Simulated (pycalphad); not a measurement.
CALPHAD calculation (pycalphad, COST 507 light-alloy database (1999)), 1 atm. The database dates from 1999; later assessments differ in places, in temperatures and in the compounds included. Not assessed as a whole: an extrapolation from subsystems, which can miss ternary compounds. Amounts are mole fractions of atoms. Diffusion is slow at the low end, where real alloys seldom reach equilibrium.

Task: Give the equilibrium state of Ti-0.9189Mn-2.075Si (wt.%) at 607 °C.

Result: 
```
T = 880.00 K, P = 101325 Pa, N = 1 mol of atoms
G = -43829 J/mol, H = 9900 J/mol, S = 61.06 J/(mol K)  (SER reference)
chemical potentials (J/mol): Ti -37236, Mn -55931, Si -221901
phase             fraction      x(Ti)      x(Mn)      x(Si)
HCP_A3              0.8446     0.9916     0.0044     0.0041
SITI3               0.1254     0.7500       none     0.2500
BCC_A2              0.0300     0.8556     0.1402     0.0042
```

Task: Give the equilibrium state of Ti-0.9189Mn-2.075Si (wt.%) at 287 °C.

Result: 
```
T = 560.00 K, P = 101325 Pa, N = 1 mol of atoms
G = -26406 J/mol, H = 8 J/mol, S = 47.17 J/(mol K)  (SER reference)
chemical potentials (J/mol): Ti -19622, Mn -34294, Si -210671
phase             fraction      x(Ti)      x(Mn)      x(Si)
HCP_A3              0.8541     0.9971    0.00029     0.0026
SITI3               0.1306     0.7500       none     0.2500
ALPHA_TIMN          0.0153     0.5000     0.5000       none
```

Database names, with the compositions (at.%) that they take in these runs: SITI3: Ti 75 Si 25; ALPHA_TIMN: Ti 50 Mn 50. BCC_A2 is bcc; HCP_A3 is hcp. An entry "none" or "no" means that the model of the phase leaves that element out.
